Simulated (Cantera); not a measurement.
**Silicon oxide and oxynitride deposition: SiH₄ + CO₂**

Charge: 1 mol SiH₄, a varied amount of CO₂, equilibrated at 10000 Pa.

Cantera equilibrium calculation (NASA polynomials, part measured and part estimated; ideal gas, pure solids and liquids). Candidate condensed phases: C, C₆H₆, C₇H₈, C₈H₁₈, H₂O, Si, SiC, SiO₂; 123 gas species. Mutual solubility and eutectic melting of coexisting phases are not modelled. The tables hold silica as quartz up to 1696 K and as liquid above; real silica turns to tridymite and cristobalite and melts near 1996 K. The numbers say what is thermodynamically allowed, not how fast it happens.

Stable condensed phases:

```
T in K \ n(CO₂) in mol
         1.9 4.7 7.6  10  13  16  19  22  25
   1623    A   B   B   B   B   B   B   B   B
   1548    C   B   B   B   B   B   B   B   B
   1473    D   B   B   B   B   B   B   B   B
   1398    D   B   B   B   B   B   B   B   B
   1323    D   B   B   B   B   B   B   B   B
   1248    D   B   B   B   B   B   B   B   B
   1173    D   B   B   B   B   B   B   B   B
   1098    D   B   B   B   B   B   B   B   B
   1023    D   B   B   B   B   B   B   B   B
    948    D   B   B   B   B   B   B   B   B
    873    D   B   B   B   B   B   B   B   B
    798    D   D   D   B   B   B   B   B   B
    723    D   D   D   D   D   D   D   D   D
```

A: SiC + SiO₂; B: SiO₂; C: C + SiC + SiO₂; D: C + SiO₂.
